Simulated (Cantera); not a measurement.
Feed: 1 mol SiH4, a varied amount of CO2, equilibrated at 7.50 Torr.

Points: T (K) = 1098, 1173, 1248, 1323, 1398, 1473, 1548, 1623, 1698, 1773; n(CO2) (mol) = 0.14, 0.19, 0.27, 0.37, 0.5, 0.69, 0.94.

Cantera's Mixture.equilibrate('TP', solver="vcs", rtol=1e-11, max_steps=5000) on the NASA tables stopped like this:

```
ERROR: FAILURE its = 5001!

*******************************************************************************
CanteraError thrown by MultiPhase::equilibrate:
VCS solver failed. Return code: -1
*******************************************************************************
```

Problem. What got this run through?

Solution. This is not unique; one that fits is The failure is numerical, not chemical. The same input converged with solver="gibbs", rtol=1e-10, max_steps=50000, and the result passed a check of the equilibrium conditions:
```
   1098       0.14  Si(cr) + SiC(b) + SiO2(hqz)
   1098       0.19  Si(cr) + SiC(b) + SiO2(hqz)
   1098       0.27  Si(cr) + SiC(b) + SiO2(hqz)
   1098       0.37  Si(cr) + SiC(b) + SiO2(hqz)
   1098        0.5  SiC(b) + SiO2(hqz)
   1098       0.69  C(gr) + SiC(b) + SiO2(hqz)
   1098       0.94  C(gr) + SiC(b) + SiO2(hqz)
   1173       0.14  Si(cr) + SiC(b) + SiO2(hqz)
   1173       0.19  Si(cr) + SiC(b) + SiO2(hqz)
   1173       0.27  Si(cr) + SiC(b) + SiO2(hqz)
   1173       0.37  Si(cr) + SiC(b) + SiO2(hqz)
   1173        0.5  SiC(b) + SiO2(hqz)
   1173       0.69  C(gr) + SiC(b) + SiO2(hqz)
   1173       0.94  C(gr) + SiC(b) + SiO2(hqz)
   1248       0.14  Si(cr) + SiC(b) + SiO2(hqz)
   1248       0.19  Si(cr) + SiC(b) + SiO2(hqz)
   1248       0.27  Si(cr) + SiC(b) + SiO2(hqz)
   1248       0.37  Si(cr) + SiC(b) + SiO2(hqz)
   1248        0.5  SiC(b) + SiO2(hqz)
   1248       0.69  C(gr) + SiC(b) + SiO2(hqz)
   1248       0.94  C(gr) + SiC(b) + SiO2(hqz)
   1323       0.14  Si(cr) + SiC(b) + SiO2(hqz)
   1323       0.19  Si(cr) + SiC(b) + SiO2(hqz)
   1323       0.27  Si(cr) + SiC(b) + SiO2(hqz)
   1323       0.37  Si(cr) + SiC(b) + SiO2(hqz)
   1323        0.5  SiC(b) + SiO2(hqz)
   1323       0.69  C(gr) + SiC(b) + SiO2(hqz)
   1323       0.94  C(gr) + SiC(b) + SiO2(hqz)
   1398       0.14  Si(cr) + SiC(b) + SiO2(hqz)
   1398       0.19  Si(cr) + SiC(b) + SiO2(hqz)
   1398       0.27  Si(cr) + SiC(b) + SiO2(hqz)
   1398       0.37  Si(cr) + SiC(b) + SiO2(hqz)
   1398        0.5  SiC(b) + SiO2(hqz)
   1398       0.69  SiC(b) + SiO2(hqz)
   1398       0.94  SiC(b) + SiO2(hqz)
   1473       0.14  Si(cr) + SiC(b) + SiO2(hqz)
   1473       0.19  Si(cr) + SiC(b) + SiO2(hqz)
   1473       0.27  Si(cr) + SiC(b) + SiO2(hqz)
   1473       0.37  Si(cr) + SiC(b) + SiO2(hqz)
   1473        0.5  SiC(b) + SiO2(hqz)
   1473       0.69  SiC(b) + SiO2(hqz)
   1473       0.94  SiC(b) + SiO2(hqz)
   1548       0.14  Si(cr) + SiC(b)
   1548       0.19  Si(cr) + SiC(b) + SiO2(hqz)
   1548       0.27  Si(cr) + SiC(b) + SiO2(hqz)
   1548       0.37  Si(cr) + SiC(b) + SiO2(hqz)
   1548        0.5  SiC(b) + SiO2(hqz)
   1548       0.69  SiC(b) + SiO2(hqz)
   1548       0.94  SiC(b) + SiO2(hqz)
   1623       0.14  Si(cr) + SiC(b)
   1623       0.19  Si(cr) + SiC(b)
   1623       0.27  Si(cr) + SiC(b)
   1623       0.37  SiC(b)
   1623        0.5  SiC(b) + SiO2(hqz)
   1623       0.69  SiC(b) + SiO2(hqz)
   1623       0.94  SiC(b) + SiO2(hqz)
   1698       0.14  Si(L) + SiC(b)
   1698       0.19  Si(L) + SiC(b)
   1698       0.27  Si(L) + SiC(b)
   1698       0.37  SiC(b)
   1698        0.5  SiC(b)
   1698       0.69  SiC(b)
   1698       0.94  SiC(b)
   1773       0.14  Si(L) + SiC(b)
   1773       0.19  Si(L) + SiC(b)
   1773       0.27  Si(L) + SiC(b)
   1773       0.37  Si(L) + SiC(b)
   1773        0.5  SiC(b)
   1773       0.69  SiC(b)
   1773       0.94  SiC(b)
```

The gas is ideal and each condensed phase is pure. Mutual solubility and eutectic melting of coexisting phases are not modelled. The tables hold silica as quartz up to 1696 K and as liquid above; real silica turns to tridymite and cristobalite and melts near 1996 K.
